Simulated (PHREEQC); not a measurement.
Make-up at 25 °C: 0.24 mol/kgw CaCl2, 0.0032 mol/kgw Na2HPO4 and 0.0079 mol/kgw KCl. Closed to the air; pH follows from the charge balance.

The numbers come from PHREEQC with the ion-association model, wateq4f.dat.

Give the saturation index SI = log(IAP/K) of Hydroxyapatite (Ca5(PO4)3OH), Halite (NaCl), before anything precipitates. Which could form?

Hydroxyapatite +14.49; Halite -4.45. Supersaturated: Hydroxyapatite. (pH 7.36.)

Ionic strength above about 0.7 mol/kgw puts this run outside the model's range. H3PO4, which wateq4f.dat lacks, is added to it with the constant of phreeqc.dat.
